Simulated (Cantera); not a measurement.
What does this Cantera script print?

```python
import numpy as np
import cantera as ct

gas = ct.Solution("gri30.yaml")
gas.TPX = 425, 1200000, {'C2H6': 1, 'O2': 3.76, 'N2': 14.2}
inlet = ct.Reservoir(gas, clone=True)
gas.equilibrate("HP")  # start burning
reactor = ct.IdealGasConstPressureReactor(gas, energy="on", clone=False)
exhaust = ct.Reservoir(gas, clone=True)
tau = [0.13, 0.039, 0.011, 0.0033, 0.00096, 0.00028, 8.1e-05, 2.3e-05, 6.8e-06][0]
for a, b in ((inlet, reactor), (reactor, exhaust)):
    ct.MassFlowController(a, b, mdot=lambda t: reactor.mass / tau)
net = ct.ReactorNet([reactor])
show = ['C2H6', 'O2', 'OH', 'CH4', 'NO']

rows = []
print(f"{'tau/s':>10s}{'T/K':>9s}" + "".join(f"{s:>11s}" for s in show))
for tau in [0.13, 0.039, 0.011, 0.0033, 0.00096, 0.00028, 8.1e-05, 2.3e-05, 6.8e-06]:
    net.initial_time = 0.0
    net.advance(30 * tau)
    before = gas.X
    net.advance(40 * tau)
    drift = np.max(np.abs(gas.X - before) / (gas.X + 1e-9))
    rows.append([gas.T, *gas[show].X, drift])
    print(f"{tau:10.3e}{gas.T:9.1f}" + "".join(f"{x:11.3e}" for x in gas[show].X))
```

It prints:

```
     tau/s      T/K       C2H6         O2         OH        CH4         NO
 1.300e-01   2313.0  2.492e-08  1.313e-02  2.565e-03  6.816e-08  3.073e-03
 3.900e-02   2313.7  8.179e-08  1.360e-02  2.628e-03  2.146e-07  2.216e-03
 1.100e-02   2312.0  2.834e-07  1.427e-02  2.759e-03  6.685e-07  1.262e-03
 3.300e-03   2303.2  9.138e-07  1.511e-02  3.026e-03  1.701e-06  6.850e-04
 9.600e-04   2280.0  2.947e-06  1.658e-02  3.571e-03  3.554e-06  3.956e-04
 2.800e-04   2236.5  9.108e-06  1.912e-02  4.376e-03  6.888e-06  2.449e-04
 8.100e-05   2167.2  2.820e-05  2.328e-02  5.132e-03  1.749e-05  1.498e-04
 2.300e-05   2051.0  1.065e-04  3.146e-02  4.880e-03  8.244e-05  7.270e-05
 6.800e-06    425.0  5.274e-02  1.983e-01 -5.612e-30 -8.013e-18 -3.851e-20
```

Detailed kinetics in Cantera: GRI-Mech 3.0 (53 species, 325 reactions). The pressure lies above the range GRI-Mech 3.0 was tuned for (to about 10 atm).
